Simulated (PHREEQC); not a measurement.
Model water analysis in mmol/kgw, 25 °C, pH 7.35: Na 58.4; K 17.7; Ca 1.19; Mg 10.3; Cl 82.3; S(6) 9.61; Alkalinity (meq/kgw) 0.00697; B 0.111; Ba 0.01.

Valence states are taken as typed.

All values are PHREEQC results (Pitzer model, pitzer.dat), not measurements.

No solid was allowed to form.

Task: What specific conductance, density does the model give?

Result: specific conductance 10500 µS/cm; density 1.002 g/cm³.

Task: In which forms is C present?

Result: HCO3- 92 %, CO2 7.2 % of the C.

Saturation is exceeded, for instance for Barite; the values hold only as long as no solid forms.
